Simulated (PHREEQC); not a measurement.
Dissolve 4.05 mmol/kgw NaH2PO4 and 0.00415 mmol/kgw H4SiO4 at 20 °C. Closed to the air; pH follows from the charge balance.

Equilibrium calculation in PHREEQC: ion-association model, phreeqc.dat.

### Question
Give the saturation index SI = log(IAP/K) of Quartz (SiO2), Chalcedony (SiO2), SiO2(a) (SiO2), before anything precipitates. Which could form?

### Answer
Quartz -1.33; Chalcedony -1.77; SiO2(a) -2.63. All of them are undersaturated. (pH 4.86.)
